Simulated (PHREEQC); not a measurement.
A solution holds 0.0056 mol/kgw HF, 0.0012 mol/kgw H2SiF6 and 0.052 mol/kgw HNO3, at 20 °C. Closed to the air; pH follows from the charge balance.

Equilibrium calculation in PHREEQC: ion-association model, phreeqc.dat.

Question: Give the saturation index SI = log(IAP/K) of Chalcedony (SiO2), SiO2(a) (SiO2), before anything precipitates. Which could form?

Answer: Chalcedony -0.56; SiO2(a) -1.42. All of them are undersaturated. (pH 1.33.)

SiF6-2 is the database's only silicon fluoride.
